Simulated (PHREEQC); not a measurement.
Part of a PHREEQC output (ion-association model, wateq4f.dat) (species under 1e-09 mol/kgw left out):

```
Initial solution 1.

-----------------------------Solution composition------------------------------

	Elements           Molality       Moles

	Fe(2)             1.000e-02   1.000e-02
	Mn(2)             8.200e-05   8.200e-05
	S(6)              1.901e-01   1.901e-01

----------------------------Description of solution----------------------------

                                       pH  =   0.803      Charge balance
                                       pe  =   4.000
                        Activity of water  =   0.993
                 Ionic strength (mol/kgw)  =   2.448e-01
                       Mass of water (kg)  =   1.000e+00
                 Total alkalinity (eq/kg)  =  -3.600e-01
                       Temperature (°C)  =  25.00
                  Electrical balance (eq)  =   5.472e-14
 Percent error, 100*(Cat-|An|)/(Cat+|An|)  =   0.00
                               Iterations  =   9
                                  Total H  = 1.113724e+02
                                  Total O  = 5.626654e+01

----------------------------Distribution of species----------------------------

                                               Log       Log       Log    mole V
   Species          Molality    Activity  Molality  Activity     Gamma  cm³/mol

   H+              1.991e-01   1.573e-01    -0.701    -0.803    -0.102      0.00
   H2O             5.551e+01   9.933e-01     1.744    -0.003     0.000     18.07
Fe(2)         1.000e-02
   Fe+2            5.131e-03   1.582e-03    -2.290    -2.801    -0.511     (0)
   FeHSO4+         2.906e-03   2.147e-03    -2.537    -2.668    -0.131     (0)
   FeSO4           1.963e-03   2.077e-03    -2.707    -2.683     0.024     (0)
Mn(2)         8.200e-05
   Mn+2            5.931e-05   1.828e-05    -4.227    -4.738    -0.511     (0)
   MnSO4           2.269e-05   2.401e-05    -4.644    -4.620     0.024     (0)
S(6)          1.901e-01
   HSO4-           1.580e-01   1.129e-01    -0.801    -0.947    -0.146     (0)
   SO4-2           2.723e-02   7.385e-03    -1.565    -2.132    -0.567     (0)
   FeHSO4+         2.906e-03   2.147e-03    -2.537    -2.668    -0.131     (0)
   FeSO4           1.963e-03   2.077e-03    -2.707    -2.683     0.024     (0)
   MnSO4           2.269e-05   2.401e-05    -4.644    -4.620     0.024     (0)

------------------------------Saturation indices-------------------------------

  Phase               SI** log IAP   log K(298 K,   1 atm)

  Birnessite      -37.13      6.47   43.60  MnO2
  H2(g)            -9.61    -12.76   -3.15  H2
  H2O(g)           -1.51     -0.00    1.51  H2O
  Hausmannite     -60.83      0.20   61.03  Mn3O4
  Manganite       -23.67      1.67   25.34  MnOOH
  Melanterite      -2.74     -4.95   -2.21  FeSO4:7H2O
  MnSO4            -9.54     -6.87    2.67  MnSO4
  Nsutite         -36.09      6.47   42.56  MnO2
  O2(g)           -63.98    -66.87   -2.89  O2
  Pyrochroite     -18.34     -3.14   15.20  Mn(OH)2
  Pyrolusite      -34.91      6.47   41.38  MnO2

**For a gas, SI = log10(fugacity). Fugacity = pressure * phi / 1 atm.
  For ideal gases, phi = 1.
```

**Question.** What share of the Mn does its main species hold, and what mean charge does dissolved Mn carry?

**Answer.** Mn+2 holds 72 % of the Mn; over all its species the charge per Mn is 1.45.

Precipitation was switched off in this run. Complexes and solids missing from the database can't appear. Rows of some solids may be left out of the saturation table. The pe isn't typed and stays at its default of 4, so the indices of metals, sulfur and redox gases mean little.
